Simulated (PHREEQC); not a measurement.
Model water analysis in mg/kgw, 25 °C, pH 6.32, pe 0.7:

| constituent | mg/kgw |
|---|---|
| Na | 6.5 |
| K | 8.88 |
| Ca | 0.958 |
| Mg | 0.256 |
| Cl | 7.83 |
| S(6) as SO4 | 14.3 |
| Alkalinity as HCO3 | 2.87 |
| Ba | 1.22 |
| Fe(2) | 0.166 |
| B | 0.138 |
| Br | 0.13 |

Valence states are taken as typed.

All values are PHREEQC results (ion-association model, phreeqc.dat), not measurements.

Precipitation was switched off in this run.

Problem. Estimate the charge-balance error.

Solution. charge-balance error 3.0 %.

Problem. In which forms is Ba present?

Solution. Ba+2 95 %, BaSO4 5.4 % of the Ba.

Saturation is exceeded, for instance for Barite; the values hold only as long as no solid forms. Complexes and solids missing from the database can't appear.
